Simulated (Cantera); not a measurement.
Cantera with NASA thermochemical tables; ideal gases at 1 bar, condensed phases pure. Values are per mole of reaction as written; species without (g) are pure solids or liquids, kept so even where they would boil at 1 bar.

Question: Between 525 and 1725 K, where is each reaction favourable under standard conditions?
- 2 LiCl ⇌ Cl2(g) + 2 Li(g)

Answer: 
- 2 LiCl ⇌ Cl2(g) + 2 Li(g): ΔG° is 936 kJ at 525 K and 567 kJ at 1725 K; it stays positive (K < 1). ΔH° is 1040 kJ and ΔS° 275 J/K at 1725 K.
